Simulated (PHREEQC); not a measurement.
Part of a PHREEQC output (ion-association model, phreeqc.dat) (species under 1e-09 mol/kgw left out):

```
Initial solution 1.

-----------------------------Solution composition------------------------------

	Elements           Molality       Moles

	Cl                9.600e-03   9.600e-03
	Cu(2)             5.100e-05   5.100e-05
	Mn(2)             3.400e-04   3.400e-04
	S(6)              3.910e-04   3.910e-04

----------------------------Description of solution----------------------------

                                       pH  =   2.065      Charge balance
                                       pe  =   4.000
    Specific Conductance (µS/cm,  25°C)  = 3824
                        Density (g/cm³)  =   0.99728
                               Volume (L)  =   1.00314
                        Activity of water  =   1.000
                 Ionic strength (mol/kgw)  =   1.083e-02
                       Mass of water (kg)  =   1.000e+00
                 Total alkalinity (eq/kg)  =  -9.600e-03
                       Temperature (°C)  =  25.00
                  Electrical balance (eq)  =   5.712e-13
 Percent error, 100*(Cat-|An|)/(Cat+|An|)  =   0.00
                               Iterations  =  10
                                  Total H  = 1.110220e+02
                                  Total O  = 5.550778e+01

----------------------------Distribution of species----------------------------

                                               Log       Log       Log    mole V
   Species          Molality    Activity  Molality  Activity     Gamma  cm³/mol

   H+              9.454e-03   8.611e-03    -2.024    -2.065    -0.041      0.00
   H2O             5.551e+01   9.997e-01     1.744    -0.000     0.000     18.07
Cl            9.600e-03
   Cl-             9.591e-03   8.606e-03    -2.018    -2.065    -0.047     18.14
   MnCl+           8.444e-06   7.607e-06    -5.073    -5.119    -0.045     -3.04
   CuCl+           8.443e-07   7.583e-07    -6.073    -6.120    -0.047      0.70
   MnCl2           2.851e-08   2.858e-08    -7.545    -7.544     0.001     85.89
   CuCl2           3.496e-09   3.505e-09    -8.456    -8.455     0.001     31.02
Cu(2)         5.100e-05
   Cu+2            4.911e-05   3.273e-05    -4.309    -4.485    -0.176    -26.39
   CuSO4           1.044e-06   1.047e-06    -5.981    -5.980     0.001     13.09
   CuCl+           8.443e-07   7.583e-07    -6.073    -6.120    -0.047      0.70
   CuCl2           3.496e-09   3.505e-09    -8.456    -8.455     0.001     31.02
Mn(2)         3.400e-04
   Mn+2            3.255e-04   2.170e-04    -3.487    -3.664    -0.176    -19.80
   MnCl+           8.444e-06   7.607e-06    -5.073    -5.119    -0.045     -3.04
   MnSO4           6.028e-06   6.044e-06    -5.220    -5.219     0.001     22.54
   MnCl2           2.851e-08   2.858e-08    -7.545    -7.544     0.001     85.89
S(6)          3.910e-04
   SO4-2           2.380e-04   1.566e-04    -3.623    -3.805    -0.182     14.79
   HSO4-           1.459e-04   1.311e-04    -3.836    -3.882    -0.046     40.34
   MnSO4           6.028e-06   6.044e-06    -5.220    -5.219     0.001     22.54
   CuSO4           1.044e-06   1.047e-06    -5.981    -5.980     0.001     13.09

------------------------------Saturation indices-------------------------------

  Phase               SI** log IAP   log K(298 K,   1 atm)

  H2(g)           -12.18    -15.28   -3.10  H2
  H2O(g)           -1.50     -0.00    1.50  H2O
  Hausmannite     -47.50     13.53   61.03  Mn3O4
  Manganite       -18.81      6.53   25.34  MnOOH
  O2(g)           -58.93    -61.82   -2.89  O2
  Pyrochroite     -14.73      0.47   15.20  Mn(OH)2
  Pyrolusite      -28.78     12.60   41.38  MnO2:H2O

**For a gas, SI = log10(fugacity). Fugacity = pressure * phi / 1 atm.
  For ideal gases, phi = 1.
```

Problem. What share of the Cu does its main species hold, and what mean charge does dissolved Cu carry?

Solution. Cu+2 holds 96 % of the Cu; over all its species the charge per Cu is 1.94.

Precipitation was switched off in this run. Complexes and solids missing from the database can't appear. Rows of some solids may be left out of the saturation table. The pe isn't typed and stays at its default of 4, so the indices of metals, sulfur and redox gases mean little.
